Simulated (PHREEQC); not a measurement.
Synthetic water in mg/L, 20 °C, pH 3.13, pe 11.7:

```csv
constituent,mg/L
Na,337
K,433
Ca,166
Mg,28.9
Cl,178
S(6) as SO4,1600
Cd,2.82
Cu(2),39.9
N(5) as NO3,9.73
B,0.0763
P as PO4,4.75
```

Valence states are taken as typed.

Equilibrium calculation in PHREEQC: ion-association model, wateq4f.dat.

Q: Give the saturation index SI = log(IAP/K) of Mirabilite (Na2SO4:10H2O), Chalcanthite (CuSO4:5H2O), Tenorite (CuO), Epsomite (MgSO4:7H2O), before anything precipitates. Which could form?

A: Mirabilite -4.72; Chalcanthite -3.27; Tenorite -5.27; Epsomite -3.48. All of them are undersaturated. (pH 3.13.)

H3PO4, which wateq4f.dat lacks, is added to it with the constant of phreeqc.dat. The database has no phosphate complexes of Cu, Cd.
